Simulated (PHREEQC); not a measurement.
# Brine

Consider water at 25 °C with 2.2 mol NaOH and 0.0801 mol NaHCO3 per kg of water. Closed to the air; pH follows from the charge balance.

Equilibrium calculation in PHREEQC: Pitzer model, pitzer.dat.

### Question
Give the saturation index SI = log(IAP/K) of Nahcolite (NaHCO3), Natron (Na2CO3:10H2O), before anything precipitates. Which could form?

### Answer
Nahcolite -5.49; Natron -1.35. All of them are undersaturated. (pH 14.24.)

In brines, pH and single-ion activities rest on the MacInnes convention.
